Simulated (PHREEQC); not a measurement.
PHREEQC input (ion-association model, phreeqc.dat):

```
SOLUTION 1
  temp 50
  units mol/kgw
  pH 7 charge
  P 0.0088
  Na 0.0088
END
```

Output (species under 1e-10 mol/kgw left out):

```
Initial solution 1.

-----------------------------Solution composition------------------------------

	Elements           Molality       Moles

	Na                8.800e-03   8.800e-03
	P                 8.800e-03   8.800e-03

----------------------------Description of solution----------------------------

                                       pH  =   4.746      Charge balance
                                       pe  =   4.000
    Specific Conductance (µS/cm,  50°C)  = 1105
                        Density (g/cm³)  =   0.98880
                               Volume (L)  =   1.01240
                        Activity of water  =   1.000
                 Ionic strength (mol/kgw)  =   8.866e-03
                       Mass of water (kg)  =   1.000e+00
                 Total alkalinity (eq/kg)  =  -2.098e-13
                       Temperature (°C)  =  50.00
                  Electrical balance (eq)  =   6.619e-13
 Percent error, 100*(Cat-|An|)/(Cat+|An|)  =   0.00
                               Iterations  =   9
                                  Total H  = 1.110300e+02
                                  Total O  = 5.554142e+01

----------------------------Distribution of species----------------------------

                                               Log       Log       Log    mole V
   Species          Molality    Activity  Molality  Activity     Gamma  cm³/mol

   H+              1.963e-05   1.793e-05    -4.707    -4.746    -0.039      0.00
   OH-             3.388e-09   3.052e-09    -8.470    -8.515    -0.045     -3.71
   H2O             5.551e+01   9.997e-01     1.744    -0.000     0.000     18.23
Na            8.800e-03
   Na+             8.799e-03   7.953e-03    -2.056    -2.099    -0.044     -0.44
   NaHPO4-         5.332e-07   4.829e-07    -6.273    -6.316    -0.043     33.66
P             8.800e-03
   H2PO4-          8.726e-03   7.902e-03    -2.059    -2.102    -0.043     32.61
   HPO4-2          4.649e-05   3.114e-05    -4.333    -4.507    -0.174      5.73
   H3PO4           2.741e-05   2.746e-05    -4.562    -4.561     0.001     48.41
   NaHPO4-         5.332e-07   4.829e-07    -6.273    -6.316    -0.043     33.66

------------------------------Saturation indices-------------------------------

  Phase               SI** log IAP   log K(323 K,   1 atm)

  H2(g)           -17.61    -20.74   -3.14  H2
  H2O(g)           -0.92     -0.00    0.92  H2O
  O2(g)           -40.42    -43.45   -3.03  O2

**For a gas, SI = log10(fugacity). Fugacity = pressure * phi / 1 atm.
  For ideal gases, phi = 1.
```

No solid was allowed to form. Constants without temperature data keep their 25 °C values here. Rows of some solids may be left out of the saturation table. The pe isn't typed and stays at its default of 4, so the indices of metals, sulfur and redox gases mean little. Solids whose constants lack an enthalpy keep their 25 °C log K in the table.
